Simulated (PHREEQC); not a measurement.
Part of a PHREEQC output (ion-association model, wateq4f.dat) (species under 1e-09 mol/kgw left out):

```
Initial solution 1.

-----------------------------Solution composition------------------------------

	Elements           Molality       Moles

	F                 1.800e-01   1.800e-01
	K                 4.900e-02   4.900e-02
	P                 4.900e-02   4.900e-02
	S(6)              2.400e-03   2.400e-03
	Zn                2.400e-03   2.400e-03

----------------------------Description of solution----------------------------

                                       pH  =   2.314      Charge balance
                                       pe  =   4.000
                        Activity of water  =   0.996
                 Ionic strength (mol/kgw)  =   6.243e-02
                       Mass of water (kg)  =   1.000e+00
                 Total alkalinity (eq/kg)  =  -1.800e-01
                       Temperature (°C)  =  25.00
                  Electrical balance (eq)  =   3.377e-11
 Percent error, 100*(Cat-|An|)/(Cat+|An|)  =   0.00
                               Iterations  =  10
                                  Total H  = 1.112904e+02
                                  Total O  = 5.571182e+01

----------------------------Distribution of species----------------------------

                                               Log       Log       Log    mole V
   Species          Molality    Activity  Molality  Activity     Gamma  cm³/mol

   H+              5.742e-03   4.851e-03    -2.241    -2.314    -0.073      0.00
   H2O             5.551e+01   9.957e-01     1.744    -0.002     0.000     18.07
F             1.800e-01
   HF              9.830e-02   9.972e-02    -1.007    -1.001     0.006     (0)
   H2F2            2.554e-02   2.591e-02    -1.593    -1.586     0.006     (0)
   F-              1.722e-02   1.371e-02    -1.764    -1.863    -0.099     (0)
   HF2-            6.588e-03   5.245e-03    -2.181    -2.280    -0.099     (0)
   ZnF+            2.213e-04   1.789e-04    -3.655    -3.747    -0.092     (0)
K             4.900e-02
   K+              4.877e-02   3.891e-02    -1.312    -1.410    -0.098     (0)
   KSO4-           2.331e-04   1.902e-04    -3.633    -3.721    -0.088     (0)
   KHPO4-          3.022e-08   2.466e-08    -7.520    -7.608    -0.088     (0)
P             4.900e-02
   H2PO4-          3.112e-02   2.540e-02    -1.507    -1.595    -0.088     (0)
   H3PO4           1.788e-02   1.814e-02    -1.748    -1.741     0.006     (0)
   HPO4-2          7.471e-07   3.251e-07    -6.127    -6.488    -0.361     (0)
   KHPO4-          3.022e-08   2.466e-08    -7.520    -7.608    -0.088     (0)
S(6)          2.400e-03
   SO4-2           1.608e-03   6.956e-04    -2.794    -3.158    -0.364     (0)
   HSO4-           4.065e-04   3.281e-04    -3.391    -3.484    -0.093     (0)
   KSO4-           2.331e-04   1.902e-04    -3.633    -3.721    -0.088     (0)
   ZnSO4           1.485e-04   1.506e-04    -3.828    -3.822     0.006     (0)
   Zn(SO4)2-2      1.995e-06   8.518e-07    -5.700    -6.070    -0.370     (0)
Zn            2.400e-03
   Zn+2            2.028e-03   9.238e-04    -2.693    -3.034    -0.342     (0)
   ZnF+            2.213e-04   1.789e-04    -3.655    -3.747    -0.092     (0)
   ZnSO4           1.485e-04   1.506e-04    -3.828    -3.822     0.006     (0)
   Zn(SO4)2-2      1.995e-06   8.518e-07    -5.700    -6.070    -0.370     (0)

------------------------------Saturation indices-------------------------------

  Phase               SI** log IAP   log K(298 K,   1 atm)

  Bianchite        -4.44     -6.20   -1.76  ZnSO4:6H2O
  Goslarite        -4.25     -6.21   -1.96  ZnSO4:7H2O
  H2(g)           -12.63    -15.78   -3.15  H2
  H2O(g)           -1.51     -0.00    1.51  H2O
  O2(g)           -57.93    -60.83   -2.89  O2
  Zincite(c)       -9.55      1.59   11.14  ZnO
  Zincosite        -9.20     -6.19    3.01  ZnSO4
  Zn(OH)2-a       -10.86      1.59   12.45  Zn(OH)2
  Zn(OH)2-b       -10.16      1.59   11.75  Zn(OH)2
  Zn(OH)2-c       -10.61      1.59   12.20  Zn(OH)2
  Zn(OH)2-e        -9.91      1.59   11.50  Zn(OH)2
  Zn(OH)2-g       -10.12      1.59   11.71  Zn(OH)2
  Zn2(OH)2SO4     -12.10     -4.60    7.50  Zn2(OH)2SO4
  Zn3(PO4)2:4w    -10.11    -42.15  -32.04  Zn3(PO4)2:4H2O
  Zn3O(SO4)2      -29.81    -10.79   19.02  ZnO:2ZnSO4
  Zn4(OH)6SO4     -29.82     -1.42   28.40  Zn4(OH)6SO4
  ZnF2             -5.24     -6.76   -1.52  ZnF2
  ZnMetal         -36.79    -11.03   25.76  Zn
  ZnO(a)           -9.72      1.59   11.31  ZnO
  ZnSO4:H2O        -5.62     -6.19   -0.57  ZnSO4:H2O

**For a gas, SI = log10(fugacity). Fugacity = pressure * phi / 1 atm.
  For ideal gases, phi = 1.
```

Task: What share of the Zn does its main species hold, and what mean charge does dissolved Zn carry?

Result: Zn+2 holds 85 % of the Zn; over all its species the charge per Zn is 1.78.

No solid was allowed to form. wateq4f.dat counts part of the HF as a dimer, H2F2, which phreeqc.dat doesn't know; its constant is uncertain. H3PO4, which wateq4f.dat lacks, is added to it with the constant of phreeqc.dat. The database has no phosphate complexes of Zn. Rows of some solids may be left out of the saturation table. The pe isn't typed and stays at its default of 4, so the indices of metals, sulfur and redox gases mean little.
